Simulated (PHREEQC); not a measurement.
K2CO3 is added in steps, without added water, to 1 kg of water holding 0.015 mol CdCl2, 0.00015 mol CuCl2, 0.086 mol NaHCO3 and 0.0073 mol NaCl, at 13 °C. Oxygen alone is held at its pressure in air (log pO2 = -0.68). The system is closed to CO2. Only these solids could form: Cu(OH)2, Malachite, Atacamite, Cd(OH)2, Otavite, CdOHCl, Halite, Nahcolite, Natron.

Base run: PHREEQC, ion-association model, wateq4f.dat. Each further column changes one thing. The table gives pH.

| K2CO3 added (mol) | base | 0.067 mol/kgw CsOH added | CdCl2 from 0.015 to 0.03 mol/kgw | temperature from 13 to 50 °C | no solid may form |
|---|---|---|---|---|---|
| 0 | 6.88 | 10.42 | 6.25 | 6.72 | 7.92 |
| 0.005875 | 7.16 | 10.46 | 6.50 | 7.00 | 8.31 |
| 0.01469 | 8.06 | 10.51 | 6.85 | 7.71 | 8.59 |
| 0.02056 | 8.82 | 10.54 | 7.14 | 8.24 | 8.73 |
| 0.02644 | 9.12 | 10.57 | 7.58 | 8.53 | 8.86 |
| 0.03231 | 9.30 | 10.60 | 8.49 | 8.72 | 8.99 |
| 0.04113 | 9.47 | 10.63 | 9.10 | 8.90 | 9.20 |
| 0.047 | 9.55 | 10.66 | 9.28 | 9.00 | 9.32 |

At this temperature some constants are extrapolated from 25 °C, and those without enthalpy data are left unchanged. The database's cadmium carbonate complexes are estimates of doubtful size. The database's constant for dissolved Cu(OH)2 is higher than later reviews accept. In at least one series the solution becomes supersaturated in solids that the run did not let form, among them Malachite, Atacamite, Cd(OH)2, Otavite, CdOHCl.
